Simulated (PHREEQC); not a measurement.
PHREEQC input (ion-association model, wateq4f.dat):

```
SOLUTION 1
  temp 25
  units mol/kgw
  pH 7 charge
  N(5) 0.28
  Mn(2) 0.14
  S(6) 0.33
  Zn 0.33
END
```

Output (species under 1e-08 mol/kgw left out):

```
Initial solution 1.

-----------------------------Solution composition------------------------------

	Elements           Molality       Moles

	Mn(2)             1.400e-01   1.400e-01
	N(5)              2.800e-01   2.800e-01
	S(6)              3.300e-01   3.300e-01
	Zn                3.300e-01   3.300e-01

----------------------------Description of solution----------------------------

                                       pH  =   5.422      Charge balance
                                       pe  =   4.000
                        Activity of water  =   0.986
                 Ionic strength (mol/kgw)  =   9.709e-01
                       Mass of water (kg)  =   1.000e+00
                 Total alkalinity (eq/kg)  =   2.566e-15
                       Temperature (°C)  =  25.00
                  Electrical balance (eq)  =   1.690e-13
 Percent error, 100*(Cat-|An|)/(Cat+|An|)  =   0.00
                               Iterations  =   8
                                  Total H  = 1.110125e+02
                                  Total O  = 5.766623e+01

----------------------------Distribution of species----------------------------

                                               Log       Log       Log    mole V
   Species          Molality    Activity  Molality  Activity     Gamma  cm³/mol

   H+              5.083e-06   3.782e-06    -5.294    -5.422    -0.128      0.00
   H2O             5.551e+01   9.857e-01     1.744    -0.006     0.000     18.07
Mn(2)         1.400e-01
   Mn+2            9.594e-02   1.989e-02    -1.018    -1.701    -0.683     (0)
   MnSO4           4.256e-02   5.322e-02    -1.371    -1.274     0.097     (0)
   Mn(NO3)2        1.502e-03   1.878e-03    -2.823    -2.726     0.097     (0)
   MnOH+           2.074e-07   1.333e-07    -6.683    -6.875    -0.192     (0)
N(5)          2.800e-01
   NO3-            2.770e-01   1.540e-01    -0.558    -0.812    -0.255     (0)
   Mn(NO3)2        1.502e-03   1.878e-03    -2.823    -2.726     0.097     (0)
S(6)          3.300e-01
   ZnSO4           1.061e-01   1.327e-01    -0.974    -0.877     0.097     (0)
   SO4-2           9.636e-02   1.504e-02    -1.016    -1.823    -0.807     (0)
   MnSO4           4.256e-02   5.322e-02    -1.371    -1.274     0.097     (0)
   Zn(SO4)2-2      4.250e-02   1.622e-02    -1.372    -1.790    -0.418     (0)
   HSO4-           8.858e-06   5.531e-06    -5.053    -5.257    -0.205     (0)
Zn            3.300e-01
   Zn+2            1.814e-01   3.762e-02    -0.741    -1.425    -0.683     (0)
   ZnSO4           1.061e-01   1.327e-01    -0.974    -0.877     0.097     (0)
   Zn(SO4)2-2      4.250e-02   1.622e-02    -1.372    -1.790    -0.418     (0)
   ZnOH+           1.368e-05   1.075e-05    -4.864    -4.969    -0.105     (0)
   Zn(OH)2         2.573e-08   3.217e-08    -7.590    -7.492     0.097     (0)

------------------------------Saturation indices-------------------------------

  Phase               SI** log IAP   log K(298 K,   1 atm)

  Bianchite        -1.52     -3.28   -1.76  ZnSO4:6H2O
  Birnessite      -15.63     27.98   43.60  MnO2
  Goslarite        -1.33     -3.29   -1.96  ZnSO4:7H2O
  H2(g)           -18.84    -21.99   -3.15  H2
  H2O(g)           -1.52     -0.01    1.51  H2O
  Hausmannite     -14.78     46.25   61.03  Mn3O4
  Manganite        -6.79     18.55   25.34  MnOOH
  MnSO4            -6.19     -3.52    2.67  MnSO4
  Nsutite         -14.59     27.98   42.56  MnO2
  O2(g)           -45.51    -48.40   -2.89  O2
  Pyrochroite      -6.07      9.13   15.20  Mn(OH)2
  Pyrolusite      -13.40     27.98   41.38  MnO2
  Zincite(c)       -1.73      9.41   11.14  ZnO
  Zincosite        -6.26     -3.25    3.01  ZnSO4
  Zn(NO3)2:6H2O    -6.53     -3.09    3.44  Zn(NO3)2:6H2O
  Zn(OH)2-a        -3.04      9.41   12.45  Zn(OH)2
  Zn(OH)2-b        -2.34      9.41   11.75  Zn(OH)2
  Zn(OH)2-c        -2.79      9.41   12.20  Zn(OH)2
  Zn(OH)2-e        -2.09      9.41   11.50  Zn(OH)2
  Zn(OH)2-g        -2.30      9.41   11.71  Zn(OH)2
  Zn2(OH)2SO4      -1.34      6.16    7.50  Zn2(OH)2SO4
  Zn3O(SO4)2      -16.10      2.92   19.02  ZnO:2ZnSO4
  Zn4(OH)6SO4      -3.42     24.98   28.40  Zn4(OH)6SO4
  ZnMetal         -35.18     -9.42   25.76  Zn
  ZnO(a)           -1.90      9.41   11.31  ZnO
  ZnSO4:H2O        -2.68     -3.25   -0.57  ZnSO4:H2O

**For a gas, SI = log10(fugacity). Fugacity = pressure * phi / 1 atm.
  For ideal gases, phi = 1.
```

This is a speciation only: nothing precipitates in the calculation. Caution: at this ionic strength the ion-association model is outside its range; a Pitzer model would be the better tool where its parameters exist. Rows of some solids may be left out of the saturation table. The pe isn't typed and stays at its default of 4, so the indices of metals, sulfur and redox gases mean little.
